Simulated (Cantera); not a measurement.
A closed system holds: 1 mol CH3F, 0.0075 mol CH4, 3.1 mol H2, 0.022 mol HCl, held at 13300 Pa.

Method: chemical equilibrium by Gibbs-energy minimisation in Cantera with the NASA 1993 tables (ideal gas, pure condensed phases). Candidate condensed phases: C, C6H6, C7H8, C8H18; 118 gas species. Kinetics and transport are ignored. All values below are at 1498 K.

Base state: H2 0.801, HF 0.195, HCl 0.00428, CH4 0.000222, H 4.21e-5 (mole fractions); condensed: C(graphite).

**Question.** What changes in the equilibrium state with this change: CH3F replaced by CHF3?

**Answer.** 
```
species             before    after
----------------  --------  -------
HF                   0.195    0.584
H2                   0.801    0.412
HCl                0.00428  0.00428
CH4               0.000222  5.86e-5
H                  4.21e-5  3.02e-5
C(graphite), mol      1.01     1.01
```
